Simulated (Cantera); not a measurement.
Cantera run:

```python
import numpy as np
import cantera as ct

gas_names = """
    C CCL CCL2 CCL3 CCL4 CH CHCL CHCL3 CH2 CH2CL2 CH3 CH3CL CH4 C2 C2CL2 C2CL4 C2CL6 C2H C2HCL
    C2H2,acetylene C2H2,vinylidene C2H3,vinyl C2H4 C2H5 C2H6 C3 C3H3,propargyl C3H4,allene C3H4,propyne
    C3H4,cyclo- C3H5,allyl C3H6,propylene C3H6,cyclo- C3H7,n-propyl C3H7,i-propyl C3H8 C4 C4H2
    C4H4,1,3-cyclo- C4H6,butadiene C4H6,2-butyne C4H6,cyclo- C4H8,1-butene C4H8,cis2-buten
    C4H8,tr2-butene C4H8,isobutene C4H8,cyclo- C4H9,n-butyl C4H9,i-butyl C4H9,s-butyl C4H9,t-butyl
    C4H10,isobutane C4H10,n-butane C5 C5H6,1,3cyclo- C5H8,cyclo- C5H10,1-pentene C5H10,cyclo-
    C5H11,pentyl C5H11,t-pentyl C5H12,n-pentane C5H12,i-pentane CH3C(CH3)2CH3 C6H2 C6H5,phenyl C6H6
    C6H10,cyclo- C6H12,1-hexene C6H12,cyclo- C6H13,n-hexyl C7H7,benzyl C7H8 C7H14,1-heptene
    C7H15,n-heptyl C7H16,n-heptane C8H8,styrene C8H10,ethylbenz C8H16,1-octene C8H17,n-octyl
    C8H18,isooctane C8H18,n-octane C9H19,n-nonyl C10H8,naphthale C10H21,n-decyl C12H9,o-bipheny
    C12H10,bipheny CL CL2 H HCL H2
""".split()
cond_names = """
    C(gr) C6H6(L) C7H8(L) C8H18(L),n-octa
""".split()


def load(file, names, dense=False):
    # The tables refer to 1 bar. Condensed volumes are neglected.
    table = {s.name: s for s in ct.Species.list_from_file(file)}
    out = []
    for n in names:
        d = dict(table[n].input_data)
        d["thermo"] = dict(d["thermo"], **{"reference-pressure": 1e5})
        if dense:
            d["equation-of-state"] = {"model": "constant-volume", "density": "1e6 g/cm^3"}
        out.append(ct.Species.from_dict(d))
    return out


gas = ct.Solution(thermo="ideal-gas", species=load("nasa_gas.yaml", gas_names))
cond = {s.name: ct.Solution(thermo="fixed-stoichiometry", species=[s], name=s.name)
        for s in load("nasa_condensed.yaml", cond_names, dense=True)}
atoms = {
    'CCl4': {'C': 1, 'CL': 4},
    'H2': {'H': 2},
}
top_T = {'C(gr)': 4500}  # K; cautious upper limits of use, not melting points


def equilibrate(T, P, feed):
    n = {}
    for name, mol in feed.items():
        for a, k in atoms[name].items():
            n[a] = n.get(a, 0.0) + k * mol
    gas.TPX = T, P, n
    mass = sum(n.values()) * gas.mean_molecular_weight
    gas.equilibrate("TP")
    valid = [c for c in cond.values() if c.min_temp <= T <= top_T.get(c.name, c.max_temp)]
    mix = ct.Mixture([(gas, mass / gas.mean_molecular_weight)] + [(c, 0.0) for c in valid])
    mix.T, mix.P = T, P
    mix.equilibrate("TP", solver="vcs", rtol=1e-11, max_steps=5000)
    return mix


results = []
T = 2425  # K
P = 3500  # Pa
for m in [0.21, 0.34, 0.55, 0.91, 1.5, 2.4, 3.9]:
    feed = {'CCl4': 1, 'H2': m}  # mol
    mix = equilibrate(T, P, feed)
    results.append((T, P, feed, dict(zip(mix.species_names, mix.species_moles))))
    x = sorted(zip(gas.X, gas.species_names), reverse=True)
    print(f"T = {T:g} K  P = {P:g} Pa  n(H2) = {m:g} mol  gas = {mix.phase_moles(0):.4g} mol")
    print("   x: " + "  ".join(f"{s} {v:.3e}" for v, s in x if v > 1e-05))
    print("   condensed (mol): " + ("  ".join(f"{mix.phase(i).name} {mix.phase_moles(i):.4g}"
          for i in range(1, mix.n_phases) if mix.phase_moles(i) > 1e-12) or "none"))
```

Result:

```
T = 2425 K  P = 3500 Pa  n(H2) = 0.21 mol  gas = 3.989 mol
   x: CL 8.913e-01  HCL 1.044e-01  CL2 3.473e-03  H 7.626e-04  H2 6.355e-05  C2CL2 2.106e-05
   condensed (mol): C(gr) 0.9997
T = 2425 K  P = 3500 Pa  n(H2) = 0.34 mol  gas = 3.994 mol
   x: CL 8.269e-01  HCL 1.685e-01  CL2 2.990e-03  H 1.327e-03  H2 1.924e-04  C2CL2 1.813e-05  C2HCL 1.331e-05
   condensed (mol): C(gr) 0.9997
T = 2425 K  P = 3500 Pa  n(H2) = 0.55 mol  gas = 4.003 mol
   x: CL 7.236e-01  HCL 2.710e-01  H 2.439e-03  CL2 2.289e-03  H2 6.500e-04  C2HCL 2.140e-05  C2CL2 1.388e-05
   condensed (mol): C(gr) 0.9996
T = 2425 K  P = 3500 Pa  n(H2) = 0.91 mol  gas = 4.028 mol
   x: CL 5.498e-01  HCL 4.406e-01  H 5.219e-03  H2 2.976e-03  CL2 1.322e-03  C2HCL 3.479e-05  C2H2,acetylene 2.323e-05
   condensed (mol): C(gr) 0.9994
T = 2425 K  P = 3500 Pa  n(H2) = 1.5 mol  gas = 4.153 mol
   x: HCL 6.624e-01  CL 3.000e-01  H2 2.260e-02  H 1.438e-02  CL2 3.934e-04  C2H2,acetylene 1.764e-04  C2HCL 5.231e-05
   condensed (mol): C(gr) 0.9979
T = 2425 K  P = 3500 Pa  n(H2) = 2.4 mol  gas = 4.8 mol
   x: HCL 7.013e-01  CL 1.319e-01  H2 1.310e-01  H 3.463e-02  C2H2,acetylene 1.023e-03  CL2 7.605e-05  C2HCL 5.538e-05  C2H 1.647e-05
   condensed (mol): C(gr) 0.9893
T = 2425 K  P = 3500 Pa  n(H2) = 3.9 mol  gas = 6.285 mol
   x: HCL 5.668e-01  H2 3.081e-01  CL 6.951e-02  H 5.310e-02  C2H2,acetylene 2.405e-03  C2HCL 4.476e-05  C2H 2.526e-05  CL2 2.113e-05
   condensed (mol): C(gr) 0.9685
```

Equilibrium computed with Cantera from the NASA thermochemical tables; the gas is ideal and each condensed phase is pure.
